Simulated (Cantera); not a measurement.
## Equilibrium for hydrogen reduction and annealing atmospheres: Al2O3 + H2

A closed system holds: 1 mol Al2O3, 1100 mol H2.

These are equilibrium values from Cantera (NASA tables, ideal gas, pure condensed phases), not measurements of a reactor. Candidate condensed phases: Al, Al2O3, H2O; 19 gas species. Equilibrium is a limit: real reactors are often held back by kinetics, nucleation or transport.

Task: Map the stable condensed phases over T = 950, 1050, 1150, 1250, 1350, 1450, 1550, 1650, 1750, 1850, 1950, 2050, 2150 K and P in Pa = 10, 32, 100, 320, 1000, 3200, 10000, 32000, 100000, 320000, 1000000.

Result: 
```
T in K \ P in Pa
              10      32     100     320    1000    3200   10000   32000  100000  320000 1000000
   2150        A       A       A       A       B       B       B       B       B       B       B
   2050        A       A       B       B       B       B       B       B       B       B       B
   1950        B       B       B       B       B       B       B       B       B       B       B
   1850        B       B       B       B       B       B       B       B       B       B       B
   1750        B       B       B       B       B       B       B       B       B       B       B
   1650        B       B       B       B       B       B       B       B       B       B       B
   1550        B       B       B       B       B       B       B       B       B       B       B
   1450        B       B       B       B       B       B       B       B       B       B       B
   1350        B       B       B       B       B       B       B       B       B       B       B
   1250        B       B       B       B       B       B       B       B       B       B       B
   1150        B       B       B       B       B       B       B       B       B       B       B
   1050        B       B       B       B       B       B       B       B       B       B       B
    950        B       B       B       B       B       B       B       B       B       B       B
```
A: gas only; B: Al2O3.
